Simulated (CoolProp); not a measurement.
1-butene at 298.15 K and 15.9 MPa is throttled through a valve to 9.98 MPa with no heat exchange. Each further row changes one setting.

Model: reference Helmholtz-energy equation of state, Lemmon 2005, in CoolProp. It is a short technical equation, of lower accuracy than the large ones.

```csv
case,temperature change (K),final density (kg/m³)
as stated,+2.1,___
outlet pressure 2.99 MPa,___,___
outlet pressure 13 MPa,___,___
```

What belongs in the gaps?


- as stated, final density (kg/m³): 602
- outlet pressure 2.99 MPa, temperature change (K): +4.2
- outlet pressure 2.99 MPa, final density (kg/m³): 588
- outlet pressure 13 MPa, temperature change (K): +1.1
- outlet pressure 13 MPa, final density (kg/m³): 607
